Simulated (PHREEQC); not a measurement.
PHREEQC input (ion-association model, phreeqc.dat):

```
SOLUTION 1
  temp 25
  units mol/kgw
  pH 7 charge
  Cl 0.36
  Al 0.12
END
```

Output (species under 1e-08 mol/kgw left out):

```
Initial solution 1.

-----------------------------Solution composition------------------------------

	Elements           Molality       Moles

	Al                1.200e-01   1.200e-01
	Cl                3.600e-01   3.600e-01

----------------------------Description of solution----------------------------

                                       pH  =   3.234      Charge balance
                                       pe  =   4.000
    Specific Conductance (µS/cm,  25°C)  = 25460
                        Density (g/cm³)  =   1.01104
                               Volume (L)  =   1.00492
                        Activity of water  =   0.992
                 Ionic strength (mol/kgw)  =   7.185e-01
                       Mass of water (kg)  =   1.000e+00
                 Total alkalinity (eq/kg)  =   6.013e-12
                       Temperature (°C)  =  25.00
                  Electrical balance (eq)  =   1.176e-10
 Percent error, 100*(Cat-|An|)/(Cat+|An|)  =   0.00
                               Iterations  =  12
                                  Total H  = 1.110140e+02
                                  Total O  = 5.550699e+01

----------------------------Distribution of species----------------------------

                                               Log       Log       Log    mole V
   Species          Molality    Activity  Molality  Activity     Gamma  cm³/mol

   H+              7.742e-04   5.828e-04    -3.111    -3.234    -0.123      0.00
   H2O             5.551e+01   9.918e-01     1.744    -0.004     0.000     18.07
Al            1.200e-01
   Al+3            1.192e-01   9.260e-03    -0.924    -2.033    -1.110    -40.20
   AlOH+2          7.679e-04   1.565e-04    -3.115    -3.805    -0.691    -26.60
   Al(OH)2+        3.107e-06   2.088e-06    -5.508    -5.680    -0.173     (0)
Cl            3.600e-01
   Cl-             3.600e-01   2.257e-01    -0.444    -0.646    -0.203     18.81

------------------------------Saturation indices-------------------------------

  Phase               SI** log IAP   log K(298 K,   1 atm)

  Al(OH)3(a)       -3.14      7.66   10.80  Al(OH)3
  Gibbsite         -0.45      7.66    8.11  Al(OH)3
  H2(g)           -14.52    -17.62   -3.10  H2
  H2O(g)           -1.51     -0.00    1.50  H2O
  O2(g)           -54.26    -57.15   -2.89  O2

**For a gas, SI = log10(fugacity). Fugacity = pressure * phi / 1 atm.
  For ideal gases, phi = 1.
```

No solid was allowed to form. Ionic strength above about 0.7 mol/kgw puts this run outside the model's range. Rows of some solids may be left out of the saturation table. The pe isn't typed and stays at its default of 4, so the indices of metals, sulfur and redox gases mean little.
